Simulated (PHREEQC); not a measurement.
Part of a PHREEQC output (ion-association model, wateq4f.dat) (species under 1e-09 mol/kgw left out):

```
Initial solution 1.

-----------------------------Solution composition------------------------------

	Elements           Molality       Moles

	Cl                1.421e-02   1.421e-02
	Fe(3)             4.700e-03   4.700e-03
	K                 1.100e-04   1.100e-04
	S(6)              3.700e-02   3.700e-02

----------------------------Description of solution----------------------------

                                       pH  =   1.367      Charge balance
                                       pe  =   4.000
                        Activity of water  =   0.998
                 Ionic strength (mol/kgw)  =   6.869e-02
                       Mass of water (kg)  =   1.000e+00
                 Total alkalinity (eq/kg)  =  -8.340e-02
                       Temperature (°C)  =  25.00
                  Electrical balance (eq)  =   5.143e-12
 Percent error, 100*(Cat-|An|)/(Cat+|An|)  =   0.00
                               Iterations  =  15
                                  Total H  = 1.110865e+02
                                  Total O  = 5.565424e+01

----------------------------Distribution of species----------------------------

                                               Log       Log       Log    mole V
   Species          Molality    Activity  Molality  Activity     Gamma  cm³/mol

   H+              5.109e-02   4.295e-02    -1.292    -1.367    -0.075      0.00
   H2O             5.551e+01   9.983e-01     1.744    -0.001     0.000     18.07
Cl            1.421e-02
   Cl-             1.416e-02   1.121e-02    -1.849    -1.951    -0.102     (0)
   FeCl+2          4.577e-05   1.935e-05    -4.339    -4.713    -0.374     (0)
   FeCl2+          1.207e-06   9.688e-07    -5.918    -6.014    -0.095     (0)
   FeCl3           1.069e-09   1.086e-09    -8.971    -8.964     0.007     (0)
Fe(3)         4.700e-03
   FeSO4+          3.311e-03   2.670e-03    -2.480    -2.573    -0.093     (0)
   FeHSO4+2        7.394e-04   3.071e-04    -3.131    -3.513    -0.382     (0)
   Fe(SO4)2-       3.098e-04   2.487e-04    -3.509    -3.604    -0.095     (0)
   Fe+3            2.724e-04   5.719e-05    -3.565    -4.243    -0.678     (0)
   FeCl+2          4.577e-05   1.935e-05    -4.339    -4.713    -0.374     (0)
   FeOH+2          2.030e-05   8.582e-06    -4.693    -5.066    -0.374     (0)
   FeCl2+          1.207e-06   9.688e-07    -5.918    -6.014    -0.095     (0)
   Fe(OH)2+        8.149e-08   6.605e-08    -7.089    -7.180    -0.091     (0)
   Fe2(OH)2+4      6.663e-08   1.983e-09    -7.176    -8.703    -1.526     (0)
   FeCl3           1.069e-09   1.086e-09    -8.971    -8.964     0.007     (0)
K             1.100e-04
   K+              1.069e-04   8.457e-05    -3.971    -4.073    -0.102     (0)
   KSO4-           3.121e-06   2.530e-06    -5.506    -5.597    -0.091     (0)
S(6)          3.700e-02
   HSO4-           2.220e-02   1.778e-02    -1.654    -1.750    -0.096     (0)
   SO4-2           1.013e-02   4.257e-03    -1.994    -2.371    -0.377     (0)
   FeSO4+          3.311e-03   2.670e-03    -2.480    -2.573    -0.093     (0)
   FeHSO4+2        7.394e-04   3.071e-04    -3.131    -3.513    -0.382     (0)
   Fe(SO4)2-       3.098e-04   2.487e-04    -3.509    -3.604    -0.095     (0)
   KSO4-           3.121e-06   2.530e-06    -5.506    -5.597    -0.091     (0)

------------------------------Saturation indices-------------------------------

  Phase               SI** log IAP   log K(298 K,   1 atm)

  Fe(OH)2.7Cl.3     1.90     -1.14   -3.04  Fe(OH)2.7Cl0.3
  Fe(OH)3(a)       -5.03     -0.14    4.89  Fe(OH)3
  Goethite          0.86     -0.14   -1.00  FeOOH
  H2(g)           -10.73    -13.88   -3.15  H2
  H2O(g)           -1.51     -0.00    1.51  H2O
  Hematite          3.72     -0.29   -4.01  Fe2O3
  Jarosite-K       -4.13    -13.34   -9.21  KFe3(SO4)2(OH)6
  JarositeH        -5.25    -10.64   -5.39  (H3O)Fe3(SO4)2(OH)6
  Maghemite        -6.67     -0.29    6.39  Fe2O3
  O2(g)           -61.72    -64.61   -2.89  O2

**For a gas, SI = log10(fugacity). Fugacity = pressure * phi / 1 atm.
  For ideal gases, phi = 1.
```

What share of the Fe does its main species hold, and what mean charge does dissolved Fe carry?

FeSO4+ holds 70 % of the Fe; over all its species the charge per Fe is 1.16.

Precipitation was switched off in this run. Examples of supersaturated solids here: Hematite (slow to form), Goethite (slow to form). Others may be too. Rows of some solids may be left out of the saturation table. The pe isn't typed and stays at its default of 4, so the indices of metals, sulfur and redox gases mean little.
